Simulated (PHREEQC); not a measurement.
# Metal-bearing waste water

Make-up at 25 °C: 4.2 mmol/kgw CdCl2, 1.1 mmol/kgw CaCl2 and 7.1 mmol/kgw NaH2PO4. Closed to the air; pH follows from the charge balance.

Computed with PHREEQC (ion-association model, wateq4f.dat).

Q: Give the saturation index SI = log(IAP/K) of Halite (NaCl), CdOHCl (CdOHCl), before anything precipitates. Which could form?

A: Halite -5.89; CdOHCl -3.71. All of them are undersaturated. (pH 4.71.)

H3PO4, which wateq4f.dat lacks, is added to it with the constant of phreeqc.dat. The database has no phosphate complexes of Cd.
